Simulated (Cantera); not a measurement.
## Equilibrium for silicon carbide growth: CH3SiH3 + CH4 + H2

Input: 1 mol CH3SiH3, 0.07 mol CH4, a varied amount of H2, equilibrated at 75.0 Torr.

Method: chemical equilibrium by Gibbs-energy minimisation in Cantera with the NASA 1993 tables (ideal gas, pure condensed phases). Candidate condensed phases: C, C6H6, C7H8, C8H18, Si, SiC; 87 gas species. The feed counts by its element totals alone. Rates play no part.

**Question.** Map the stable condensed phases over T = 1673, 1723, 1773, 1823, 1873, 1923, 1973, 2023, 2073, 2123, 2173, 2223, 2273 K and n(H2) in mol = 17, 27, 44, 70, 110, 180, 290, 470, 760, 1200.

**Answer.** 
```
T in K \ n(H2) in mol
           17   27   44   70  110  180  290  470  760 1200
   2273     A    A    A    A    A    A    A    B    B    B
   2223     A    A    A    A    A    A    A    A    B    B
   2173     A    A    A    A    A    A    A    A    A    B
   2123     C    A    A    A    A    A    A    A    A    A
   2073     C    A    A    A    A    A    A    A    A    A
   2023     C    C    A    A    A    A    A    A    A    A
   1973     C    C    C    A    A    A    A    A    A    A
   1923     C    C    C    C    A    A    A    A    A    A
   1873     C    C    C    C    A    A    A    A    A    A
   1823     C    C    C    C    C    A    A    A    A    A
   1773     C    C    C    C    C    C    A    A    A    A
   1723     C    C    C    C    C    C    A    A    A    A
   1673     C    C    C    C    C    C    C    A    A    A
```
A: SiC; B: gas only; C: C + SiC.
